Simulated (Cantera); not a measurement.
A closed system holds: 1 mol FeS, 1.2 mol SO₃, a varied amount of H₂O, equilibrated at 400000 Pa.

Equilibrium computed with Cantera from the NASA thermochemical tables; the gas is ideal and each condensed phase is pure. Candidate condensed phases: Fe, FeO, Fe(OH)₂, Fe(OH)₃, FeS, FeSO₄, FeS₂, Fe₂O₃, Fe₂(SO₄)₃, Fe₃O₄, H₂O, H₂SO₄, S; 22 gas species. Metal and sulfide melt together well below either melting point, which pure phases cannot show. Mutual solubility and eutectic melting of coexisting phases are not modelled. The tables' stoichiometric FeO is somewhat more stable than real wüstite, so its field is too wide. FeO, FeS: taken at fixed stoichiometry. The numbers say what is thermodynamically allowed, not how fast it happens.

What condenses at these points (T in K, n(H₂O) in mol): (1525, 6.5); (825, 0.67); (1225, 0.15); (1225, 0.46); (1425, 4.4); (1325, 6.5); (1625, 0.98)?


```csv
T (K),n(H₂O) in mol,condensed phases,Fe condensed (%)
1525,6.5,FeO,100.0
825,0.67,FeS₂ + Fe₃O₄,100.0
1225,0.15,FeS + Fe₃O₄,100.0
1225,0.46,FeS + Fe₃O₄,100.0
1425,4.4,FeS + Fe₃O₄,100.0
1325,6.5,FeS + Fe₃O₄,100.0
1625,0.98,FeO + FeS,100.0
```
